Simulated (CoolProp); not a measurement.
The fluid at 460.74 K and 1.7 MPa (stagnation) flows isentropically through a choked orifice. The same conditions are run with several fluids, on thermodynamics alone (safety and materials aside).

Computed with CoolProp (reference Helmholtz-energy equation of state of each fluid (R1224YDZ: Akasaka 2023; n-butane: Bücker 2006; propyne: Polt 1992; isopentane: Lemmon 2006; R123: Younglove 1994)). The equations of Platzer and Polt are older, rougher fits.

```
fluid       throat to inlet pressure ratio  mass flux (kg/(m² s))  throat temperature (K)
----------  ------------------------------  ---------------------  ----------------------
R1224YDZ                             0.610                   6870                     ___
n-butane                             0.606                   4270                     ___
propyne                              0.586                   3560                   432.9
isopentane                             ___                    ___                   446.0
R123                                 0.610                   7070                     ___
```

Q: Complete the blanks.

A: 
- R1224YDZ, throat temperature (K): 444.5
- n-butane, throat temperature (K): 443.9
- isopentane, throat to inlet pressure ratio: 0.620
- isopentane, mass flux (kg/(m² s)): 4830
- R123, throat temperature (K): 441.3
